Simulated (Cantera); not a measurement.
Charge: 1 mol TEOS, a varied amount of O₂, at 0.0133 bar.

These are equilibrium values from Cantera (NASA tables, ideal gas, pure condensed phases), not measurements of a reactor. Candidate condensed phases: C, C₆H₆, C₇H₈, C₈H₁₈, H₂O, Si, SiC, SiO₂; 123 gas species. The feed counts by its element totals alone. Mutual solubility and eutectic melting of coexisting phases are not modelled. The tables hold silica as quartz up to 1696 K and as liquid above; real silica turns to tridymite and cristobalite and melts near 1996 K. Rates play no part.

Stable condensed phases, one row left out:

```
T in K \ n(O₂) in mol
         0.22 0.38 0.68  1.2  2.1  3.8  6.6   12   21
   1573     A    A    A    A    B    C    C    C    C
   1498     A    A    A    A    B    C    C    C    C
   1423     A    A    A    A    B    C    C    C    C
   1348     D    D    D    D    D    C    C    C    C
   1273     D    D    D    D    D    C    C    C    C
   1198     D    D    D    D    D    C    C    C    C
   1123     D    D    D    D    D    C    C    C    C
   1048     D    D    D    D    D    C    C    C    C
    973     D    D    D    D    D    C    C    C    C
    823     D    D    D    D    D    D    C    C    C
```

A: C + SiC; B: SiC + SiO₂; C: SiO₂; D: C + SiO₂.

Task: Give the row for 898 K.

Result: 0.22: C + SiO₂; 0.38: C + SiO₂; 0.68: C + SiO₂; 1.2: C + SiO₂; 2.1: C + SiO₂; 3.8: SiO₂; 6.6: SiO₂; 12: SiO₂; 21: SiO₂.
